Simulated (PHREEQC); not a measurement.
# Acid rinse or clean (model solution)

Dissolve 0.0086 mol/kgw HNO3, 0.11 mol/kgw FeCl3 and 0.034 mol/kgw CuCl2 at 78 °C. Closed to the air; pH follows from the charge balance.

Model: ion-association model, wateq4f.dat, run in PHREEQC.

### Question
Give the saturation index SI = log(IAP/K) of Goethite (FeOOH), Tenorite (CuO), Hematite (Fe2O3), before anything precipitates. Which could form?

### Answer
Goethite +4.22; Tenorite -5.27; Hematite +10.65. Supersaturated: Goethite, Hematite. (pH 1.61.)

At this temperature some constants are extrapolated from 25 °C, and those without enthalpy data are left unchanged.

A positive SI says that a solid can form, not how fast.
